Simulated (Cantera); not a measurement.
Standard-state values (1 bar) from the NASA 1993 polynomials, evaluated with Cantera. Values are per mole of reaction as written; species without (g) are pure solids or liquids, kept so even where they would boil at 1 bar.

Q: Between 300 and 750 K, where is each reaction favourable under standard conditions?
- HgO ⇌ O(g) + Hg

A: 
- HgO ⇌ O(g) + Hg: ΔG° is 290 kJ at 300 K and 215 kJ at 750 K; it stays positive (K < 1). ΔH° is 339 kJ and ΔS° 165 J/K at 750 K.
